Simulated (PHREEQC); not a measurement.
PHREEQC input (ion-association model, phreeqc.dat):

```
SOLUTION 1
  temp 25
  units mol/kgw
  pH 7 charge
  S(6) 0.1919
  Zn 0.19
  Fe(2) 0.0019
END
```

Output (species under 1e-10 mol/kgw left out):

```
Initial solution 1.

-----------------------------Solution composition------------------------------

	Elements           Molality       Moles

	Fe(2)             1.900e-03   1.900e-03
	S(6)              1.919e-01   1.919e-01
	Zn                1.900e-01   1.900e-01

----------------------------Description of solution----------------------------

                                       pH  =   5.494      Charge balance
                                       pe  =   4.000
    Specific Conductance (µS/cm,  25°C)  = 10907
                        Density (g/cm³)  =   1.02788
                               Volume (L)  =   1.00300
                        Activity of water  =   0.996
                 Ionic strength (mol/kgw)  =   3.710e-01
                       Mass of water (kg)  =   1.000e+00
                 Total alkalinity (eq/kg)  =   5.949e-17
                       Temperature (°C)  =  25.00
                  Electrical balance (eq)  =   4.936e-12
 Percent error, 100*(Cat-|An|)/(Cat+|An|)  =   0.00
                               Iterations  =   8
                                  Total H  = 1.110125e+02
                                  Total O  = 5.627383e+01

----------------------------Distribution of species----------------------------

                                               Log       Log       Log    mole V
   Species          Molality    Activity  Molality  Activity     Gamma  cm³/mol

   H+              4.139e-06   3.206e-06    -5.383    -5.494    -0.111      0.00
   OH-             4.787e-09   3.143e-09    -8.320    -8.503    -0.183     -3.16
   H2O             5.551e+01   9.957e-01     1.744    -0.002     0.000     18.07
Fe(2)         1.900e-03
   Fe+2            1.158e-03   3.154e-04    -2.936    -3.501    -0.565    -21.01
   FeSO4           7.422e-04   8.083e-04    -3.130    -3.092     0.037     18.97
   FeOH+           4.429e-08   3.098e-08    -7.354    -7.509    -0.155     (0)
   FeHSO4+         2.332e-08   1.704e-08    -7.632    -7.769    -0.136     (0)
S(6)          1.919e-01
   ZnSO4           6.796e-02   7.403e-02    -1.168    -1.131     0.037     21.71
   SO4-2           6.233e-02   1.441e-02    -1.205    -1.841    -0.636     16.69
   Zn(SO4)2-2      3.043e-02   8.671e-03    -1.517    -2.062    -0.545     -8.20
   FeSO4           7.422e-04   8.083e-04    -3.130    -3.092     0.037     18.97
   HSO4-           6.148e-06   4.492e-06    -5.211    -5.348    -0.136     40.79
   FeHSO4+         2.332e-08   1.704e-08    -7.632    -7.769    -0.136     (0)
Zn            1.900e-01
   Zn+2            9.160e-02   2.191e-02    -1.038    -1.659    -0.621    -24.30
   ZnSO4           6.796e-02   7.403e-02    -1.168    -1.131     0.037     21.71
   Zn(SO4)2-2      3.043e-02   8.671e-03    -1.517    -2.062    -0.545     -8.20
   ZnOH+           1.021e-05   7.462e-06    -4.991    -5.127    -0.136     (0)
   Zn(OH)2         2.443e-08   2.661e-08    -7.612    -7.575     0.037     (0)

------------------------------Saturation indices-------------------------------

  Phase               SI** log IAP   log K(298 K,   1 atm)

  H2(g)           -19.04    -22.14   -3.10  H2
  H2O(g)           -1.50     -0.00    1.50  H2O
  Melanterite      -3.15     -5.36   -2.21  FeSO4:7H2O
  O2(g)           -45.22    -48.11   -2.89  O2
  Zn(OH)2(e)       -2.18      9.32   11.50  Zn(OH)2

**For a gas, SI = log10(fugacity). Fugacity = pressure * phi / 1 atm.
  For ideal gases, phi = 1.
```

No solid was allowed to form. Rows of some solids may be left out of the saturation table. The pe isn't typed and stays at its default of 4, so the indices of metals, sulfur and redox gases mean little. The printed conductance leaves out ions that have no diffusion coefficient in the database.
